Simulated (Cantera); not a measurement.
A Cantera script and its output.

```python
import numpy as np
import cantera as ct

gas = ct.Solution("gri30.yaml")
gas.TPX = 1325, 340000, {'CH4': 1, 'CO': 1.3, 'O2': 4.49, 'N2': 16.9}
reactor = ct.IdealGasConstPressureReactor(gas, energy="on", clone=False)
net = ct.ReactorNet([reactor])
net.rtol, net.atol = 1e-08, 1e-16
show = ['CH4', 'CO', 'O2', 'NO', 'CH2', 'H2O2', 'CH2CO']
times = np.geomspace(8e-06, 0.3, 10)

steps = ct.SolutionArray(gas, extra=["t"])
rows = []
print(f"{'t/s':>10s}{'T/K':>9s}{'P/Pa':>11s}" + "".join(f"{s:>11s}" for s in show))
for t in times:
    while net.time < t:
        t_next = net.step()
        steps.append(gas.state, t=t_next)
    rows.append([np.interp(t, steps.t, y) for y in (steps.T, steps.P, *steps(*show).X.T)])
    print(f"{t:10.3e}{rows[-1][0]:9.1f}{rows[-1][1]:11.4g}" + "".join(f"{x:11.3e}" for x in rows[-1][2:]))
rate = np.gradient(steps.T, steps.t)
print("integrator steps:", len(steps.t))
if steps.T.max() > steps.T[0] + 200:
    print(f"time of steepest temperature rise: {steps.t[rate.argmax()]:.4e} s")
gas.TPX = 1325, 340000, {'CH4': 1, 'CO': 1.3, 'O2': 4.49, 'N2': 16.9}
gas.equilibrate("HP")
print(f"equilibrium (HP): T = {gas.T:.1f} K  " + "  ".join(f"{s} {gas[s].X[0]:.3e}" for s in show))
```

It prints:

```
       t/s      T/K       P/Pa        CH4         CO         O2         NO        CH2       H2O2      CH2CO
 8.000e-06   1325.0    3.4e+05  4.221e-02  5.488e-02  1.895e-01  6.039e-17  1.039e-14  7.290e-10  1.051e-12
 2.578e-05   1325.0    3.4e+05  4.221e-02  5.488e-02  1.895e-01  2.286e-16  7.332e-14  4.350e-09  1.287e-11
 8.309e-05   1325.0    3.4e+05  4.221e-02  5.487e-02  1.895e-01  1.063e-15  8.369e-13  1.231e-08  1.726e-10
 2.678e-04   1325.2    3.4e+05  4.216e-02  5.487e-02  1.895e-01  8.585e-15  1.342e-11  2.958e-08  2.807e-09
 8.630e-04   1327.5    3.4e+05  4.177e-02  5.482e-02  1.892e-01  9.051e-14  6.730e-11  1.361e-07  5.972e-08
 2.781e-03   2503.0    3.4e+05  1.965e-18  6.689e-03  7.979e-02  7.523e-04  1.128e-17  3.000e-07  3.654e-20
 8.963e-03   2491.5    3.4e+05  1.805e-18  6.450e-03  7.628e-02  7.878e-03  9.580e-18  2.870e-07  3.167e-20
 2.888e-02   2484.0    3.4e+05  1.703e-18  6.299e-03  7.400e-02  1.250e-02  8.551e-18  2.787e-07  2.866e-20
 9.309e-02   2483.6    3.4e+05  1.698e-18  6.292e-03  7.389e-02  1.273e-02  8.502e-18  2.782e-07  2.851e-20
 3.000e-01   2483.6    3.4e+05  1.698e-18  6.292e-03  7.389e-02  1.273e-02  8.502e-18  2.782e-07  2.851e-20
integrator steps: 1926
time of steepest temperature rise: 2.3669e-03 s
equilibrium (HP): T = 2483.6 K  CH4 2.495e-18  CO 6.292e-03  O2 7.389e-02  NO 1.273e-02  CH2 1.308e-17  H2O2 2.782e-07  CH2CO 3.764e-20
```

Model: GRI-Mech 3.0 (53 species, 325 reactions), integrated in Cantera.
